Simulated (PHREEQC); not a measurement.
Predominance of Si at 25 °C: total Si 2e-06 mol/kgw, S(6) 0.00016, in an inert sodium salt; pH is set by adding NaOH or an inert acid, and the ionic strength runs from 0.011 to 0.45 mol/kgw over the map. No CO2 enters from the air. The second axis is log10 of total F in mol/kgw; Si is present as Si, under 0.21 atm of O2. Only these solids could form: Quartz.  Each point names the form that holds most of the Si.

All values are PHREEQC results (ion-association model, wateq4f.dat), not measurements.

```
log total F | pH from 1 to 13 in steps of 1
    -1 | c c c c c a a a a b b b d
  -1.5 | c c c c c a a a a b b b d
    -2 | c c c c a a a a a b b b d
  -2.5 | a c c a a a a a a b b b d
    -3 | a a a a a a a a a b b b d
  -3.5 | a a a a a a a a a b b b d
    -4 | a a a a a a a a a b b b d
  -4.5 | a a a a a a a a a b b b d
    -5 | a a a a a a a a a b b b d
  -5.5 | a a a a a a a a a b b b d
    -6 | a a a a a a a a a b b b d
  -6.5 | a a a a a a a a a b b b d
    -7 | a a a a a a a a a b b b d
```

Key: a = H4SiO4 (aq), b = H3SiO4-, c = SiF6-2, d = H2SiO4-2.

Phases and species missing from the database can't appear, and slow reactions may keep a real system off this map. SiF6-2 is the database's only silicon fluoride.
